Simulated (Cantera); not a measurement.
# CH₃SiH₃ + CH₄ + H₂ (silicon carbide growth)

Feed: 1 mol CH₃SiH₃, 0.71 mol CH₄, 600 mol H₂.

Method: chemical equilibrium by Gibbs-energy minimisation in Cantera with the NASA 1993 tables (ideal gas, pure condensed phases). Candidate condensed phases: C, C₆H₆, C₇H₈, C₈H₁₈, Si, SiC; 87 gas species. The feed counts by its element totals alone. Kinetics and transport are ignored.

Stable condensed phases:

```
T in °C \ P in Pa
            100    240    560   1300   3200   7500  18000  42000 100000
   2125       A      A      A      A      A      A      A      A      A
   2025       A      A      A      A      A      A      A      B      B
   1925       A      A      A      A      A      B      B      B      B
   1825       A      A      A      B      B      B      B      B      B
   1725       C      D      D      B      B      B      B      B      B
   1625       D      D      D      D      D      D      D      D      B
   1525       D      D      D      D      D      D      D      D      D
   1425       D      D      D      D      D      D      D      D      B
   1325       D      D      D      D      D      D      D      D      B
   1225       D      D      D      D      D      D      D      D      B
   1125       D      D      D      D      D      D      D      B      B
   1025       D      D      D      D      D      D      B      B      B
    925       D      D      D      D      D      B      B      B      B
```

A: gas only; B: SiC; C: C; D: C + SiC.
